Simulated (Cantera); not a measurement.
# Si3N4 + O2 (nitride etching)

Feed: 1 mol Si3N4, a varied amount of O2, held at 7.35 Torr.

These are equilibrium values from Cantera (NASA tables, ideal gas, pure condensed phases), not measurements of a reactor. Candidate condensed phases: Si, SiO2, Si2N2O, Si3N4; 16 gas species. Mutual solubility and eutectic melting of coexisting phases are not modelled. The tables hold silica as quartz up to 1696 K and as liquid above; real silica turns to tridymite and cristobalite and melts near 1996 K. Equilibrium is a limit: real reactors are often held back by kinetics, nucleation or transport.

Stable condensed phases:

```
T in °C \ n(O2) in mol
         1.4 2.1 2.9 3.6 4.4 5.1 5.8 6.6 7.3 8.1
   1575    A   B   B   B   B   B   B   B   B   B
   1475    C   C   B   B   B   B   B   B   B   B
   1375    C   C   C   B   B   B   B   B   B   B
   1275    C   C   C   B   B   B   B   B   B   B
   1175    C   C   C   B   B   B   B   B   B   B
   1075    C   C   C   B   B   B   B   B   B   B
    975    C   C   C   B   B   B   B   B   B   B
    875    C   C   C   B   B   B   B   B   B   B
    775    C   C   C   B   B   B   B   B   B   B
    675    C   C   C   B   B   B   B   B   B   B
```

A: Si2N2O; B: SiO2; C: SiO2 + Si2N2O.
